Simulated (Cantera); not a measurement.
Cantera run:

```python
import numpy as np
import cantera as ct

gas_names = """
    N NO NO2 NO3 N2 N2O O O2 O3 Si SiN SiO SiO2 Si2 Si2N Si3
""".split()
cond_names = """
    Si(cr) Si(L) SiO2(Lqz) SiO2(hqz) SiO2(L) Si2N2O(s) Si3N4(a)
""".split()


# ... load() reads the species with a 1 bar reference pressure and builds the phases ...
atoms = {
    'Si': {'Si': 1},
    'O2': {'O': 2},
    'N2': {'N': 2},
}
top_T = {'Si2N2O(s)': 2100, 'Si3N4(a)': 2400}  # K; cautious upper limits of use, not melting points


# ... equilibrate(T, P, feed) seeds the gas with the atoms and calls Mixture.equilibrate('TP', solver="vcs", rtol=1e-11, max_steps=5000) ...
results = []
feed = {'Si': 1, 'O2': 0.79, 'N2': 170}  # mol
for P in [0.1, 1, 10, 100, 1000, 10000, 100000, 1000000]:
    for T in [1023, 1098, 1173, 1248, 1323, 1398, 1473, 1548, 1623, 1698]:
        mix = equilibrate(T, P, feed)
        results.append((T, P, feed, dict(zip(mix.species_names, mix.species_moles))))

for T, P, feed, n in results:
    print(f"{T:7g} {P:10.4g}  " + (" + ".join(c for c in cond_names if n.get(c, 0) > 1e-12) or "gas only"))
```

Output:

```
   1023        0.1  SiO2(hqz) + Si2N2O(s)
   1098        0.1  SiO2(hqz) + Si2N2O(s)
   1173        0.1  SiO2(hqz)
   1248        0.1  SiO2(hqz)
   1323        0.1  SiO2(hqz)
   1398        0.1  SiO2(hqz)
   1473        0.1  SiO2(hqz)
   1548        0.1  SiO2(hqz)
   1623        0.1  gas only
   1698        0.1  gas only
   1023          1  SiO2(hqz) + Si2N2O(s)
   1098          1  SiO2(hqz) + Si2N2O(s)
   1173          1  SiO2(hqz) + Si2N2O(s)
   1248          1  SiO2(hqz)
   1323          1  SiO2(hqz)
   1398          1  SiO2(hqz)
   1473          1  SiO2(hqz)
   1548          1  SiO2(hqz)
   1623          1  SiO2(hqz)
   1698          1  SiO2(L)
   1023         10  SiO2(hqz) + Si2N2O(s)
   1098         10  SiO2(hqz) + Si2N2O(s)
   1173         10  SiO2(hqz) + Si2N2O(s)
   1248         10  SiO2(hqz) + Si2N2O(s)
   1323         10  SiO2(hqz) + Si2N2O(s)
   1398         10  SiO2(hqz)
   1473         10  SiO2(hqz)
   1548         10  SiO2(hqz)
   1623         10  SiO2(hqz)
   1698         10  SiO2(L)
   1023        100  SiO2(hqz) + Si2N2O(s)
   1098        100  SiO2(hqz) + Si2N2O(s)
   1173        100  SiO2(hqz) + Si2N2O(s)
   1248        100  SiO2(hqz) + Si2N2O(s)
   1323        100  SiO2(hqz) + Si2N2O(s)
   1398        100  SiO2(hqz) + Si2N2O(s)
   1473        100  SiO2(hqz)
   1548        100  SiO2(hqz)
   1623        100  SiO2(hqz)
   1698        100  SiO2(L)
   1023       1000  SiO2(hqz) + Si2N2O(s)
   1098       1000  SiO2(hqz) + Si2N2O(s)
   1173       1000  SiO2(hqz) + Si2N2O(s)
   1248       1000  SiO2(hqz) + Si2N2O(s)
   1323       1000  SiO2(hqz) + Si2N2O(s)
   1398       1000  SiO2(hqz) + Si2N2O(s)
   1473       1000  SiO2(hqz) + Si2N2O(s)
   1548       1000  SiO2(hqz)
   1623       1000  SiO2(hqz)
   1698       1000  SiO2(L)
   1023      1e+04  SiO2(hqz) + Si2N2O(s)
   1098      1e+04  SiO2(hqz) + Si2N2O(s)
   1173      1e+04  SiO2(hqz) + Si2N2O(s)
   1248      1e+04  SiO2(hqz) + Si2N2O(s)
   1323      1e+04  SiO2(hqz) + Si2N2O(s)
   1398      1e+04  SiO2(hqz) + Si2N2O(s)
   1473      1e+04  SiO2(hqz) + Si2N2O(s)
   1548      1e+04  SiO2(hqz) + Si2N2O(s)
   1623      1e+04  SiO2(hqz) + Si2N2O(s)
   1698      1e+04  SiO2(L)
   1023      1e+05  SiO2(hqz) + Si2N2O(s)
   1098      1e+05  SiO2(hqz) + Si2N2O(s)
   1173      1e+05  SiO2(hqz) + Si2N2O(s)
   1248      1e+05  SiO2(hqz) + Si2N2O(s)
   1323      1e+05  SiO2(hqz) + Si2N2O(s)
   1398      1e+05  SiO2(hqz) + Si2N2O(s)
   1473      1e+05  SiO2(hqz) + Si2N2O(s)
   1548      1e+05  SiO2(hqz) + Si2N2O(s)
   1623      1e+05  SiO2(hqz) + Si2N2O(s)
   1698      1e+05  SiO2(L) + Si2N2O(s)
   1023      1e+06  SiO2(hqz) + Si2N2O(s)
   1098      1e+06  SiO2(hqz) + Si2N2O(s)
   1173      1e+06  SiO2(hqz) + Si2N2O(s)
   1248      1e+06  SiO2(hqz) + Si2N2O(s)
   1323      1e+06  SiO2(hqz) + Si2N2O(s)
   1398      1e+06  SiO2(hqz) + Si2N2O(s)
   1473      1e+06  SiO2(hqz) + Si2N2O(s)
   1548      1e+06  SiO2(hqz) + Si2N2O(s)
   1623      1e+06  SiO2(hqz) + Si2N2O(s)
   1698      1e+06  SiO2(L) + Si2N2O(s)
```

Equilibrium computed with Cantera from the NASA thermochemical tables; the gas is ideal and each condensed phase is pure. N2 is the only nitrogen source here; it is nearly inert below about 1500 K, so the nitride shown seldom forms there in practice. Mutual solubility and eutectic melting of coexisting phases are not modelled. The tables hold silica as quartz up to 1696 K and as liquid above; real silica turns to tridymite and cristobalite and melts near 1996 K.
